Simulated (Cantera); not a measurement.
Feed: 1 mol acetone, a varied amount of H2, held at 2.40 bar.

Points: T (K) = 750, 850, 950, 1050, 1150, 1250, 1350, 1450, 1550, 1650, 1750; n(H2) (mol) = 1.2, 2.2, 4.1, 7.7, 14, 27, 50.

Cantera's Mixture.equilibrate('TP', solver="vcs", rtol=1e-11, max_steps=5000) on the NASA tables stopped like this:

```
ERROR: FAILURE its = 5001!

*******************************************************************************
CanteraError thrown by MultiPhase::equilibrate:
VCS solver failed. Return code: -1
*******************************************************************************
```

Problem. What got this run through?

Solution. This is not unique; one that fits is The failure is numerical, not chemical. The same input converged with solver="gibbs", rtol=1e-10, max_steps=50000, and the result passed a check of the equilibrium conditions:
```
    750        1.2  C(gr)
    750        2.2  C(gr)
    750        4.1  C(gr)
    750        7.7  gas only
    750         14  gas only
    750         27  gas only
    750         50  gas only
    850        1.2  C(gr)
    850        2.2  C(gr)
    850        4.1  C(gr)
    850        7.7  gas only
    850         14  gas only
    850         27  gas only
    850         50  gas only
    950        1.2  C(gr)
    950        2.2  C(gr)
    950        4.1  C(gr)
    950        7.7  C(gr)
    950         14  gas only
    950         27  gas only
    950         50  gas only
   1050        1.2  C(gr)
   1050        2.2  C(gr)
   1050        4.1  C(gr)
   1050        7.7  C(gr)
   1050         14  C(gr)
   1050         27  gas only
   1050         50  gas only
   1150        1.2  C(gr)
   1150        2.2  C(gr)
   1150        4.1  C(gr)
   1150        7.7  C(gr)
   1150         14  C(gr)
   1150         27  C(gr)
   1150         50  gas only
   1250        1.2  C(gr)
   1250        2.2  C(gr)
   1250        4.1  C(gr)
   1250        7.7  C(gr)
   1250         14  C(gr)
   1250         27  C(gr)
   1250         50  C(gr)
   1350        1.2  C(gr)
   1350        2.2  C(gr)
   1350        4.1  C(gr)
   1350        7.7  C(gr)
   1350         14  C(gr)
   1350         27  C(gr)
   1350         50  C(gr)
   1450        1.2  C(gr)
   1450        2.2  C(gr)
   1450        4.1  C(gr)
   1450        7.7  C(gr)
   1450         14  C(gr)
   1450         27  C(gr)
   1450         50  C(gr)
   1550        1.2  C(gr)
   1550        2.2  C(gr)
   1550        4.1  C(gr)
   1550        7.7  C(gr)
   1550         14  C(gr)
   1550         27  C(gr)
   1550         50  C(gr)
   1650        1.2  C(gr)
   1650        2.2  C(gr)
   1650        4.1  C(gr)
   1650        7.7  C(gr)
   1650         14  C(gr)
   1650         27  C(gr)
   1650         50  C(gr)
   1750        1.2  C(gr)
   1750        2.2  C(gr)
   1750        4.1  C(gr)
   1750        7.7  C(gr)
   1750         14  C(gr)
   1750         27  C(gr)
   1750         50  C(gr)
```

The gas is ideal and each condensed phase is pure. The feed counts by its element totals alone.
